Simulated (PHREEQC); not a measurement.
PHREEQC input (ion-association model, wateq4f.dat):

```
SOLUTION_SPECIES
  PO4-3 + 3H+ = H3PO4  # constants of phreeqc.dat
    -log_k 21.721
    -delta_h -10.1 kJ
SOLUTION 1
  temp 20
  units mol/kgw
  pH 7 charge
  N(-3) 0.017
  C(4) 0.0016
  P 0.0064
  K 0.0192
END
```

Output (species under 1e-10 mol/kgw left out):

```
Initial solution 1.

-----------------------------Solution composition------------------------------

	Elements           Molality       Moles

	C(4)              1.600e-03   1.600e-03
	K                 1.920e-02   1.920e-02
	N(-3)             1.700e-02   1.700e-02
	P                 6.400e-03   6.400e-03

----------------------------Description of solution----------------------------

                                       pH  =  11.442      Charge balance
                                       pe  =   4.000
                        Activity of water  =   0.999
                 Ionic strength (mol/kgw)  =   2.959e-02
                       Mass of water (kg)  =   1.000e+00
                 Total alkalinity (eq/kg)  =   2.980e-02
                       Total CO2 (mol/kg)  =   1.600e-03
                       Temperature (°C)  =  20.00
                  Electrical balance (eq)  =  -1.674e-15
 Percent error, 100*(Cat-|An|)/(Cat+|An|)  =  -0.00
                               Iterations  =  10
                                  Total H  = 1.110711e+02
                                  Total O  = 5.553883e+01

----------------------------Distribution of species----------------------------

                                               Log       Log       Log    mole V
   Species          Molality    Activity  Molality  Activity     Gamma  cm³/mol

   OH-             2.218e-03   1.876e-03    -2.654    -2.727    -0.073     (0)
   H2O             5.551e+01   9.992e-01     1.744    -0.000     0.000     18.05
C(4)          1.600e-03
   CO3-2           1.518e-03   8.212e-04    -2.819    -3.086    -0.267     (0)
   HCO3-           8.220e-05   7.050e-05    -4.085    -4.152    -0.067     (0)
   CO2             6.105e-10   6.146e-10    -9.214    -9.211     0.003     (0)
K             1.920e-02
   K+              1.910e-02   1.617e-02    -1.719    -1.791    -0.072     (0)
   KHPO4-          9.951e-05   8.535e-05    -4.002    -4.069    -0.067     (0)
N(-3)         1.700e-02
   NH3             1.682e-02   1.682e-02    -1.774    -1.774     0.000     (0)
   NH4+            1.795e-04   1.529e-04    -3.746    -3.816    -0.070     (0)
P             6.400e-03
   HPO4-2          5.056e-03   2.706e-03    -2.296    -2.568    -0.271     (0)
   PO4-3           1.244e-03   3.048e-04    -2.905    -3.516    -0.611     (0)
   KHPO4-          9.951e-05   8.535e-05    -4.002    -4.069    -0.067     (0)
   H2PO4-          1.891e-07   1.622e-07    -6.723    -6.790    -0.067     (0)

------------------------------Saturation indices-------------------------------

  Phase               SI** log IAP   log K(293 K,   1 atm)

  CO2(g)           -7.80     -9.21   -1.41  CO2
  H2(g)           -30.88    -34.01   -3.13  H2
  H2O(g)           -1.64     -0.00    1.64  H2O
  NH3(g)           -3.65     -1.77    1.87  NH3
  O2(g)           -23.14    -26.00   -2.85  O2

**For a gas, SI = log10(fugacity). Fugacity = pressure * phi / 1 atm.
  For ideal gases, phi = 1.
```

No solid was allowed to form. H3PO4, which wateq4f.dat lacks, is added to it with the constant of phreeqc.dat. Rows of some solids may be left out of the saturation table. The pe isn't typed and stays at its default of 4, so the indices of metals, sulfur and redox gases mean little.
